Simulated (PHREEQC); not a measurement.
Model water analysis in mmol/kgw, 25 °C, pH 7.36, pe -1.4:

```csv
constituent,mmol/kgw
Na,540
K,6.82
Ca,26.7
Mg,44.7
Cl,567
S(6),60
Alkalinity (meq/kgw),1.05
Br,0.344
Ba,0.02
B,0.279
Zn,0.654
Fe(2),0.947
Si,0.239
```

Valence states are taken as typed.

Computed with PHREEQC (ion-association model, phreeqc.dat).

This is a speciation only: nothing precipitates in the calculation.

**Question.** Estimate the ionic strength, charge-balance error, density.

**Answer.** ionic strength 0.733 mol/kgw; charge-balance error 0.3 %; density 1.027 g/cm³.

**Question.** In which forms is K present?

**Answer.** K+ 97 %, KSO4- 3.3 % of the K.

Saturation is exceeded, for instance for Barite, Siderite; the values hold only as long as no solid forms. Caution: at this ionic strength the ion-association model is outside its range; a Pitzer model would be the better tool where its parameters exist. Complexes and solids missing from the database can't appear.
